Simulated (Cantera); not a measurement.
# CHF₃ + Si + H₂ (fluorocarbon and chlorocarbon gases)

Feed: 1 mol CHF₃, 1.3 mol Si, a varied amount of H₂, held at 17.0 mbar.

Equilibrium computed with Cantera from the NASA thermochemical tables; the gas is ideal and each condensed phase is pure. Candidate condensed phases: C, C₆H₆, C₇H₈, C₈H₁₈, Si, SiC; 113 gas species. The tables' values for SiF₂, SiF₃ are old estimates. Equilibrium is a limit: real reactors are often held back by kinetics, nucleation or transport.

Question: Map the stable condensed phases over T = 2075, 2175, 2275, 2375, 2475, 2575, 2675, 2775, 2875, 2975, 3075, 3175 °C and n(H₂) in mol = 0.33, 0.58, 1, 1.8, 3.1, 5.4, 9.4, 16.

Answer: 
```
T in °C \ n(H₂) in mol
         0.33 0.58    1  1.8  3.1  5.4  9.4   16
   3175     A    A    A    A    A    A    A    A
   3075     A    A    A    A    A    A    A    A
   2975     A    A    A    A    A    A    A    A
   2875     A    A    A    A    A    A    A    A
   2775     B    B    B    A    A    A    A    A
   2675     B    B    B    B    A    A    A    A
   2575     B    B    B    B    B    B    A    A
   2475     B    B    B    B    B    B    B    A
   2375     B    B    B    B    B    B    B    B
   2275     B    B    B    B    B    B    B    B
   2175     B    B    B    B    B    B    B    B
   2075     C    C    C    C    C    C    C    C
```
A: gas only; B: C; C: C + SiC.
